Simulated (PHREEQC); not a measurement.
0.029 g of hydrous ferric oxide (600 m²/g; 0.2 weak and 0.005 strong sites per Fe, Dzombak-Morel constants, diffuse double layer) in 1 kg of water with 0.05 mol/kgw of an inert sodium salt and 0.00011 mol/kgw CdCl2, 6.2e-06 mol/kgw NaF and 0.0001 mol/kgw PbCl2, at 25 °C; the pH is set by adding NaOH or the inert anion's acid. Oxygen is held at 0.21 atm. The system is closed to CO2. Nothing may precipitate in this run.

Equilibrium calculation in PHREEQC: ion-association model, wateq4f.dat.

| pH | Cd sorbed (%) | F sorbed (%) | Pb sorbed (%) | surface charge σ (C/m²) | surface potential ψ (mV) |
|---|---|---|---|---|---|
| 3 | 0.0 | 29.2 | 0.1 | 0.348 | 168 |
| 3.5 | 0.0 | 37.1 | (withheld) | 0.324 | 164 |
| 4.5 | 0.0 | 31.7 | 1.8 | 0.234 | 148 |
| 5 | 0.0 | 23.2 | 3.0 | 0.181 | 135 |
| 5.5 | 0.0 | 15.3 | 9.4 | 0.143 | 123 |
| 6.5 | 0.0 | 7.6 | 34.3 | 0.142 | 123 |
| 7 | 0.0 | 3.9 | 41.2 | (withheld) | (withheld) |
| 7.5 | 0.1 | 1.5 | 44.0 | 0.142 | 122 |
| 8.5 | 0.2 | 0.2 | 42.3 | 0.107 | 108 |
| 9 | 0.8 | 0.1 | 39.4 | 0.080 | 94 |

**Question.** Some entries are withheld; supply them.

**Answer.** 
- 3.5, Pb sorbed (%): 0.8
- 7, surface charge σ (C/m²): 0.146
- 7, surface potential ψ (mV): 124

The oxide is taken as insoluble; below pH 4 it would dissolve.
